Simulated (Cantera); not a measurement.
An isothermal, constant-pressure homogeneous reactor starts with 52.1 % CH₄, 47.9 % H₂O, at 1300 K and 4.93 atm.

Cantera simulation using GRI-Mech 3.0 (53 species, 325 reactions); the numbers are that mechanism's predictions, not measurements.

One state of this run: x CH₄ = 0.365; x H₂O = 0.432; x H₂ = 0.144; x H₂O₂ = <1e-12; x CH₂O = 3.66e-7; x H = 1.89e-7; x O₂ = <1e-12. x: mole fraction; the columns are a selection and need not sum to one.

Task: Which value of t (s) does it belong to?
A) 2.94e-5
B) 0.000431
C) 20.0
D) 0.0928

Result: C, 20.0
